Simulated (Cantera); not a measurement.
Input: 1 mol Ti, 0.9 mol NH3, 38 mol N2, held at 1850 K and 0.0100 bar.

Equilibrium computed with Cantera from the NASA thermochemical tables; the gas is ideal and each condensed phase is pure. Candidate condensed phases: Ti, TiN; 10 gas species. TiN: taken at fixed stoichiometry. Equilibrium is a limit: real reactors are often held back by kinetics, nucleation or transport.

Base state: N2 0.965, H2 0.0338, H 0.000991 (mole fractions); condensed: TiN(s).

Problem. What changes in the equilibrium state with this change: NH3 from 0.9 to 1.4 mol?

Solution. 
```csv
species,before,after
N2,0.965,0.947
H2,0.0338,0.0515
H,0.000991,0.00122
"TiN(s), mol",1.000,1.000
```
